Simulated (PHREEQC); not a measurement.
Part of a PHREEQC output (ion-association model, wateq4f.dat) (species under 1e-09 mol/kgw left out):

```
Initial solution 1.

-----------------------------Solution composition------------------------------

	Elements           Molality       Moles

	K                 3.600e-03   3.600e-03
	Na                1.400e-02   1.400e-02
	P                 1.400e-02   1.400e-02

----------------------------Description of solution----------------------------

                                       pH  =   6.558      Charge balance
                                       pe  =   4.000
                        Activity of water  =   0.999
                 Ionic strength (mol/kgw)  =   2.106e-02
                       Mass of water (kg)  =   1.000e+00
                 Total alkalinity (eq/kg)  =   3.600e-03
                       Temperature (°C)  =  25.00
                  Electrical balance (eq)  =  -3.609e-11
 Percent error, 100*(Cat-|An|)/(Cat+|An|)  =  -0.00
                               Iterations  =   6
                                  Total H  = 1.110368e+02
                                  Total O  = 5.556222e+01

----------------------------Distribution of species----------------------------

                                               Log       Log       Log    mole V
   Species          Molality    Activity  Molality  Activity     Gamma  cm³/mol

   H+              3.119e-07   2.769e-07    -6.506    -6.558    -0.052      0.00
   OH-             4.182e-08   3.614e-08    -7.379    -7.442    -0.063     (0)
   H2O             5.551e+01   9.995e-01     1.744    -0.000     0.000     18.07
K             3.600e-03
   K+              3.586e-03   3.101e-03    -2.445    -2.509    -0.063     (0)
   KHPO4-          1.410e-05   1.231e-05    -4.851    -4.910    -0.059     (0)
Na            1.400e-02
   Na+             1.394e-02   1.213e-02    -1.856    -1.916    -0.061     (0)
   NaHPO4-         5.515e-05   4.816e-05    -4.258    -4.317    -0.059     (0)
P             1.400e-02
   H2PO4-          1.040e-02   9.081e-03    -1.983    -2.042    -0.059     (0)
   HPO4-2          3.531e-03   2.036e-03    -2.452    -2.691    -0.239     (0)
   NaHPO4-         5.515e-05   4.816e-05    -4.258    -4.317    -0.059     (0)
   KHPO4-          1.410e-05   1.231e-05    -4.851    -4.910    -0.059     (0)
   H3PO4           3.684e-07   3.702e-07    -6.434    -6.432     0.002     (0)
   PO4-3           1.144e-08   3.316e-09    -7.941    -8.479    -0.538     (0)

------------------------------Saturation indices-------------------------------

  Phase               SI** log IAP   log K(298 K,   1 atm)

  H2(g)           -21.12    -24.27   -3.15  H2
  H2O(g)           -1.51     -0.00    1.51  H2O
  O2(g)           -40.96    -43.85   -2.89  O2

**For a gas, SI = log10(fugacity). Fugacity = pressure * phi / 1 atm.
  For ideal gases, phi = 1.
```

Q: What share of the P does its main species hold, and what mean charge does dissolved P carry?

A: H2PO4- holds 74 % of the P; over all its species the charge per P is -1.25.

No solid was allowed to form. H3PO4, which wateq4f.dat lacks, is added to it with the constant of phreeqc.dat. Rows of some solids may be left out of the saturation table. The pe isn't typed and stays at its default of 4, so the indices of metals, sulfur and redox gases mean little.
